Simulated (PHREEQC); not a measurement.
## Ultrapure water in contact with air or piping: speciation

A made-up water analysis in mg/L, 8.6 °C, pH 5.8, pe 12:

```
constituent             mg/L
------------------  --------
Na                    0.0296
K                   0.000368
Ca                    0.0386
Mg                    0.0686
Cl                    0.0898
S(6) as SO4            0.213
Alkalinity as HCO3     0.119
Li                  0.000214
Ni                  0.000334
Br                   0.00112
Pb                    0.0435
```

Valence states are taken as typed.

All values are PHREEQC results (ion-association model, wateq4f.dat), not measurements.

### Question
Give the saturation index SI = log(IAP/K) of Pb(OH)2 (Pb(OH)2), Cerrusite (PbCO3), Anglesite (PbSO4), before anything precipitates. Which could form?

### Answer
Pb(OH)2 -3.84; Cerrusite -3.52; Anglesite -4.47. All of them are undersaturated. (pH 5.80.)

Constants without temperature data keep their 25 °C values here.
